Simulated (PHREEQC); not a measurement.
Part of a PHREEQC output (ion-association model, phreeqc.dat) (species under 1e-09 mol/kgw left out):

```
Initial solution 1.

-----------------------------Solution composition------------------------------

	Elements           Molality       Moles

	F                 3.542e-03   3.542e-03
	Na                4.200e-05   4.200e-05

----------------------------Description of solution----------------------------

                                       pH  =   2.918      Charge balance
                                       pe  =   4.000
    Specific Conductance (µS/cm,  25°C)  = 497
                        Density (g/cm³)  =   0.99709
                               Volume (L)  =   1.00299
                        Activity of water  =   1.000
                 Ionic strength (mol/kgw)  =   1.296e-03
                       Mass of water (kg)  =   1.000e+00
                 Total alkalinity (eq/kg)  =  -3.500e-03
                       Temperature (°C)  =  25.00
                  Electrical balance (eq)  =  -2.421e-16
 Percent error, 100*(Cat-|An|)/(Cat+|An|)  =  -0.00
                               Iterations  =   7
                                  Total H  = 1.110159e+02
                                  Total O  = 5.550622e+01

----------------------------Distribution of species----------------------------

                                               Log       Log       Log    mole V
   Species          Molality    Activity  Molality  Activity     Gamma  cm³/mol

   H+              1.254e-03   1.207e-03    -2.902    -2.918    -0.017      0.00
   H2O             5.551e+01   9.999e-01     1.744    -0.000     0.000     18.07
F             3.542e-03
   HF              2.234e-03   2.235e-03    -2.651    -2.651     0.000     12.50
   F-              1.285e-03   1.234e-03    -2.891    -2.909    -0.018     -1.31
   HF2-            1.102e-05   1.059e-05    -4.958    -4.975    -0.018     22.06
   NaF             2.863e-08   2.864e-08    -7.543    -7.543     0.000      7.26
Na            4.200e-05
   Na+             4.197e-05   4.032e-05    -4.377    -4.394    -0.017     -1.47
   NaF             2.863e-08   2.864e-08    -7.543    -7.543     0.000      7.26

------------------------------Saturation indices-------------------------------

  Phase               SI** log IAP   log K(298 K,   1 atm)

  H2(g)           -13.89    -16.99   -3.10  H2
  H2O(g)           -1.50     -0.00    1.50  H2O
  O2(g)           -55.52    -58.41   -2.89  O2

**For a gas, SI = log10(fugacity). Fugacity = pressure * phi / 1 atm.
  For ideal gases, phi = 1.
```

Task: What share of the F does its main species hold, and what mean charge does dissolved F carry?

Result: HF holds 63 % of the F; over all its species the charge per F is -0.37.

This is a speciation only: nothing precipitates in the calculation. Complexes and solids missing from the database can't appear. Rows of some solids may be left out of the saturation table. The pe isn't typed and stays at its default of 4, so the indices of metals, sulfur and redox gases mean little.
